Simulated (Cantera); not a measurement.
## Equilibrium for titanium nitride, carbide and oxide coatings: Ti(OiPr)₄ + H₂O

Charge: 1 mol Ti(OiPr)₄, 0.31 mol H₂O, equilibrated at 0.120 bar.

Method: chemical equilibrium by Gibbs-energy minimisation in Cantera with the NASA 1993 tables (ideal gas, pure condensed phases). Candidate condensed phases: C, C₆H₆, C₇H₈, C₈H₁₈, H₂O, Ti, TiC, TiO, TiO₂, Ti₂O₃, Ti₃O₅, Ti₄O₇; 113 gas species. The feed counts by its element totals alone. TiC: taken at fixed stoichiometry. Condensed phases not in the tables: Magnéli phases beyond Ti₄O₇. Rates play no part.

| T (°C) | x H₂ | x CO | x CH₄ | x H₂O | x CO₂ | x H | x C₂H₂ (acetylene) | x CH₃ | n C(graphite) | n TiO₂(rutile) | n Ti₄O₇(s) | n Ti₃O₅(s) | n TiC(s) |
|---|---|---|---|---|---|---|---|---|---|---|---|---|---|
| 750 | 0.854 | 0.135 | 0.00656 | 0.00379 | 0.000784 | 1.10e-8 | 1.79e-9 | 1.49e-9 | 9.66 | 1.00 | 0 | 0 | 0 |
| 800 | 0.856 | 0.137 | 0.00404 | 0.00184 | 0.000319 | 3.74e-8 | 6.15e-9 | 3.19e-9 | 9.66 | 1.00 | 0 | 0 | 0 |
| 850 | 0.858 | 0.138 | 0.00259 | 0.000940 | 0.000139 | 1.14e-7 | 1.89e-8 | 6.36e-9 | 9.66 | 1.00 | 0 | 0 | 0 |
| 900 | 0.846 | 0.151 | 0.00167 | 0.000546 | 7.67e-5 | 3.13e-7 | 5.18e-8 | 1.17e-8 | 9.42 | 0 | 0.250 | 0 | 0 |
| 950 | 0.847 | 0.152 | 0.00115 | 0.000310 | 3.79e-5 | 7.99e-7 | 1.33e-7 | 2.08e-8 | 9.43 | 0 | 0.250 | 0 | 0 |
| 1000 | 0.843 | 0.156 | 0.000801 | 0.000188 | 2.09e-5 | 1.89e-6 | 3.13e-7 | 3.50e-8 | 9.35 | 0 | 0 | 0.333 | 0 |
| 1050 | 0.843 | 0.156 | 0.000580 | 0.000116 | 1.15e-5 | 4.20e-6 | 6.96e-7 | 5.71e-8 | 9.35 | 0 | 0 | 0.333 | 0 |
| 1100 | 0.768 | 0.231 | 0.000356 | 9.99e-5 | 1.46e-5 | 8.42e-6 | 1.33e-6 | 7.80e-8 | 6.69 | 0 | 0 | 0 | 1.00 |
| 1150 | 0.768 | 0.231 | 0.000270 | 6.59e-5 | 8.76e-6 | 1.68e-5 | 2.64e-6 | 1.19e-7 | 6.69 | 0 | 0 | 0 | 1.00 |
| 1200 | 0.768 | 0.231 | 0.000208 | 4.47e-5 | 5.44e-6 | 3.20e-5 | 5.00e-6 | 1.75e-7 | 6.69 | 0 | 0 | 0 | 1.00 |
| 1250 | 0.768 | 0.231 | 0.000163 | 3.11e-5 | 3.49e-6 | 5.85e-5 | 9.08e-6 | 2.52e-7 | 6.69 | 0 | 0 | 0 | 1.00 |
| 1300 | 0.768 | 0.231 | 0.000130 | 2.22e-5 | 2.31e-6 | 0.000103 | 1.59e-5 | 3.54e-7 | 6.69 | 0 | 0 | 0 | 1.00 |
| 1350 | 0.768 | 0.231 | 0.000105 | 1.62e-5 | 1.57e-6 | 0.000175 | 2.68e-5 | 4.87e-7 | 6.69 | 0 | 0 | 0 | 1.00 |
x: gas mole fraction; n: condensed amount in mol.

From 750 °C to 850 °C the condensed part is C(graphite) + TiO₂(rutile). From 900 °C to 950 °C the condensed part is C(graphite) + Ti₄O₇(s). From 1000 °C to 1050 °C the condensed part is C(graphite) + Ti₃O₅(s). From 1100 °C to 1350 °C the condensed part is C(graphite) + TiC(s).
